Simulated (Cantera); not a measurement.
A closed system holds: 1 mol CH3SiCl3, a varied amount of H2, held at 60000 Pa.

Method: chemical equilibrium by Gibbs-energy minimisation in Cantera with the NASA 1993 tables (ideal gas, pure condensed phases). Candidate condensed phases: C, C6H6, C7H8, C8H18, Si, SiC; 109 gas species. The feed counts by its element totals alone. Mutual solubility and eutectic melting of coexisting phases are not modelled. The tables' values for SiCl3 are old estimates. Equilibrium is a limit: real reactors are often held back by kinetics, nucleation or transport.

Task: What condenses at these points (T in K, n(H2) in mol): (2150, 310); (1250, 1700); (1750, 310); (2050, 98); (2150, 170); (2450, 950)?

Result: 
| T (K) | n(H2) in mol | condensed phases | Si condensed (%) |
|---|---|---|---|
| 2150 | 310 | SiC | 89.3 |
| 1250 | 1700 | Si + SiC | 98.0 |
| 1750 | 310 | SiC | 98.1 |
| 2050 | 98 | SiC | 96.0 |
| 2150 | 170 | SiC | 92.5 |
| 2450 | 950 | gas only | 0.0 |
